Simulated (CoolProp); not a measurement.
CHF3 (R23) at 395.62 K and 1.15 MPa is compressed adiabatically to 2.78 MPa with isentropic efficiency 0.75. Each further row changes one setting.

Model: reference Helmholtz-energy equation of state, Penoncello 2003, in CoolProp.

| case | work (kJ/kg) | final temperature (K) | final density (kg/m³) |
|---|---|---|---|
| as stated | ? | 462.7 | ? |
| efficiency 1 | 42.5 | ? | ? |
| efficiency 0.65 | 65.4 | ? | 51.5 |

Q: Some entries are withheld; supply them.

A: 
- as stated, work (kJ/kg): 56.7
- as stated, final density (kg/m³): 52.6
- efficiency 1, final temperature (K): 448.4
- efficiency 1, final density (kg/m³): 54.6
- efficiency 0.65, final temperature (K): 471.4
